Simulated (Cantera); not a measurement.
# Silicon carbide growth: SiH₂Cl₂ + C₃H₈ + H₂

Feed: 1 mol SiH₂Cl₂, a varied amount of C₃H₈, 200 mol H₂, at 0.0180 bar.

Method: chemical equilibrium by Gibbs-energy minimisation in Cantera with the NASA 1993 tables (ideal gas, pure condensed phases). Candidate condensed phases: C, C₆H₆, C₇H₈, C₈H₁₈, Si, SiC; 109 gas species. Mutual solubility and eutectic melting of coexisting phases are not modelled. The tables' values for SiCl₃ are old estimates. Equilibrium is a limit: real reactors are often held back by kinetics, nucleation or transport.

Stable condensed phases:

```
T in °C \ n(C₃H₈) in mol
         0.082  0.13  0.17  0.22  0.26   0.3  0.35  0.39
   2102      A     A     A     A     A     A     A     A
   2002      A     A     A     A     A     A     A     A
   1902      B     B     B     B     B     B     B     B
   1802      B     B     B     B     B     B     B     B
   1702      C     C     B     B     B     B     B     B
   1602      C     C     C     C     C     B     B     D
   1502      C     C     C     C     C     C     B     D
   1402      C     C     C     C     C     C     D     D
   1302      C     C     C     C     C     C     D     D
   1202      C     C     C     C     C     C     D     D
```

A: gas only; B: SiC; C: Si + SiC; D: C + SiC.
